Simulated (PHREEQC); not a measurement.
Acid rinse or clean (model solution)

Solution (20 °C): 0.099 mol HNO3, 0.029 mol FeCl3 and 0.19 mol KCl per kg of water. Closed to the air; pH follows from the charge balance.

Computed with PHREEQC (ion-association model, phreeqc.dat).

Q: Give the saturation index SI = log(IAP/K) of Fe(OH)3(a) (Fe(OH)3), Goethite (FeOOH), Sylvite (KCl), Hematite (Fe2O3), before anything precipitates. Which could form?

A: Fe(OH)3(a) -4.63; Goethite +1.08; Sylvite -2.55; Hematite +4.15. Supersaturated: Goethite, Hematite. (pH 1.11.)

A positive SI says that a solid can form, not how fast.
